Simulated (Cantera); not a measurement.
A Cantera script and what it prints.

```python
import numpy as np
import cantera as ct

gas_names = """
    C CCL CCLF3 CCL2 CCL2F2 CCL3 CCL3F CCL4 CF CF2 CF3 CF4 CH CHCL CHCLF2 CHCL2F CHCL3 CHF3 CH2 CH2CLF
    CH2CL2 CH2F2 CH3 CH3CL CH3F CH4 C2 C2CL2 C2CL4 C2CL6 C2F2 C2F4 C2H C2HCL C2HF C2H2,acetylene
    C2H2,vinylidene C2H3,vinyl C2H4 C2H5 C2H6 C3 C3H3,propargyl C3H4,allene C3H4,propyne C3H4,cyclo-
    C3H5,allyl C3H6,propylene C3H6,cyclo- C3H7,n-propyl C3H7,i-propyl C3H8 C4 C4H2 C4H4,1,3-cyclo-
    C4H6,butadiene C4H6,2-butyne C4H6,cyclo- C4H8,1-butene C4H8,cis2-buten C4H8,tr2-butene
    C4H8,isobutene C4H8,cyclo- C4H9,n-butyl C4H9,i-butyl C4H9,s-butyl C4H9,t-butyl C4H10,isobutane
    C4H10,n-butane C5 C5H6,1,3cyclo- C5H8,cyclo- C5H10,1-pentene C5H10,cyclo- C5H11,pentyl
    C5H11,t-pentyl C5H12,n-pentane C5H12,i-pentane CH3C(CH3)2CH3 C6H2 C6H5,phenyl C6H6 C6H10,cyclo-
    C6H12,1-hexene C6H12,cyclo- C6H13,n-hexyl C7H7,benzyl C7H8 C7H14,1-heptene C7H15,n-heptyl
    C7H16,n-heptane C8H8,styrene C8H10,ethylbenz C8H16,1-octene C8H17,n-octyl C8H18,isooctane
    C8H18,n-octane C9H19,n-nonyl C10H8,naphthale C10H21,n-decyl C12H9,o-bipheny C12H10,bipheny CL CLF
    CLF3 CL2 F F2 H HCL HF H2 H2F2 H3F3 H4F4 H5F5 H6F6 H7F7
""".split()
cond_names = """
    C(gr) C6H6(L) C7H8(L) C8H18(L),n-octa
""".split()


def load(file, names, dense=False):
    # The tables refer to 1 bar. Condensed volumes are neglected.
    table = {s.name: s for s in ct.Species.list_from_file(file)}
    out = []
    for n in names:
        d = dict(table[n].input_data)
        d["thermo"] = dict(d["thermo"], **{"reference-pressure": 1e5})
        if dense:
            d["equation-of-state"] = {"model": "constant-volume", "density": "1e6 g/cm^3"}
        out.append(ct.Species.from_dict(d))
    return out


gas = ct.Solution(thermo="ideal-gas", species=load("nasa_gas.yaml", gas_names))
cond = {s.name: ct.Solution(thermo="fixed-stoichiometry", species=[s], name=s.name)
        for s in load("nasa_condensed.yaml", cond_names, dense=True)}
atoms = {
    'c-C4F8': {'C': 4, 'F': 8},
    'HCl': {'H': 1, 'CL': 1},
}
top_T = {'C(gr)': 4500}  # K; cautious upper limits of use, not melting points


def equilibrate(T, P, feed):
    n = {}
    for name, mol in feed.items():
        for a, k in atoms[name].items():
            n[a] = n.get(a, 0.0) + k * mol
    gas.TPX = T, P, n
    mass = sum(n.values()) * gas.mean_molecular_weight
    gas.equilibrate("TP")
    valid = [c for c in cond.values() if c.min_temp <= T <= top_T.get(c.name, c.max_temp)]
    mix = ct.Mixture([(gas, mass / gas.mean_molecular_weight)] + [(c, 0.0) for c in valid])
    mix.T, mix.P = T, P
    mix.equilibrate("TP", solver="vcs", rtol=1e-11, max_steps=5000)
    return mix


results = []
feed = {'c-C4F8': 1, 'HCl': 0.4}  # mol
P = 1300  # Pa
for T in [900, 1000, 1100, 1200, 1300, 1400, 1500, 1600]:
    mix = equilibrate(T, P, feed)
    results.append((T, P, feed, dict(zip(mix.species_names, mix.species_moles))))
    x = sorted(zip(gas.X, gas.species_names), reverse=True)
    print(f"T = {T:g} K  P = {P:g} Pa  gas = {mix.phase_moles(0):.4g} mol")
    print("   x: " + "  ".join(f"{s} {v:.3e}" for v, s in x if v > 1e-06))
    print("   condensed (mol): " + ("  ".join(f"{mix.phase(i).name} {mix.phase_moles(i):.4g}"
          for i in range(1, mix.n_phases) if mix.phase_moles(i) > 1e-12) or "none"))
```

Result:

```
T = 900 K  P = 1300 Pa  gas = 2.441 mol
   x: CF4 7.923e-01  HCL 8.643e-02  HF 7.744e-02  CL2 3.343e-02  CCLF3 1.008e-02  CCL2F2 1.893e-04  CL 1.185e-04  CCL3F 3.803e-06
   condensed (mol): C(gr) 2.041
T = 1000 K  P = 1300 Pa  gas = 2.456 mol
   x: CF4 7.815e-01  HF 9.989e-02  HCL 6.301e-02  CL2 4.414e-02  CCLF3 1.052e-02  CL 7.158e-04  CCL2F2 1.813e-04  CCL3F 3.070e-06
   condensed (mol): C(gr) 2.055
T = 1100 K  P = 1300 Pa  gas = 2.469 mol
   x: CF4 7.727e-01  HF 1.172e-01  CL2 5.163e-02  HCL 4.483e-02  CCLF3 1.055e-02  CL 3.020e-03  CCL2F2 1.638e-04  CCL3F 2.333e-06
   condensed (mol): C(gr) 2.066
T = 1200 K  P = 1300 Pa  gas = 2.486 mol
   x: CF4 7.645e-01  HF 1.294e-01  CL2 5.461e-02  HCL 3.152e-02  CCLF3 1.019e-02  CL 9.686e-03  CCL2F2 1.402e-04  CCL3F 1.669e-06  CLF 1.202e-06  CF2 1.185e-06
   condensed (mol): C(gr) 2.074
T = 1300 K  P = 1300 Pa  gas = 2.511 mol
   x: CF4 7.549e-01  HF 1.375e-01  CL2 5.159e-02  CL 2.471e-02  HCL 2.176e-02  CCLF3 9.391e-03  CCL2F2 1.109e-04  CF2 1.029e-05  CLF 4.767e-06  CF3 4.566e-06  CCL3F 1.079e-06
   condensed (mol): C(gr) 2.08
T = 1400 K  P = 1300 Pa  gas = 2.551 mol
   x: CF4 7.424e-01  HF 1.424e-01  CL 5.089e-02  CL2 4.167e-02  HCL 1.439e-02  CCLF3 8.036e-03  CCL2F2 7.688e-05  CF2 6.508e-05  CF3 2.025e-05  CLF 1.427e-05  F 7.761e-06
   condensed (mol): C(gr) 2.086
T = 1500 K  P = 1300 Pa  gas = 2.601 mol
   x: CF4 7.279e-01  HF 1.450e-01  CL 8.441e-02  CL2 2.714e-02  HCL 8.813e-03  CCLF3 6.198e-03  CF2 3.198e-04  CF3 7.321e-05  F 4.732e-05  CCL2F2 4.385e-05  CLF 3.260e-05
   condensed (mol): C(gr) 2.09
T = 1600 K  P = 1300 Pa  gas = 2.647 mol
   x: CF4 7.149e-01  HF 1.462e-01  CL 1.139e-01  CL2 1.396e-02  HCL 4.937e-03  CCLF3 4.274e-03  CF2 1.283e-03  F 2.303e-04  CF3 2.248e-04  CLF 5.811e-05  CCL2F2 2.012e-05
   condensed (mol): C(gr) 2.092
```

Equilibrium computed with Cantera from the NASA thermochemical tables; the gas is ideal and each condensed phase is pure. The feed counts by its element totals alone. Gases not in the tables: C2F6 and larger saturated fluorocarbons.
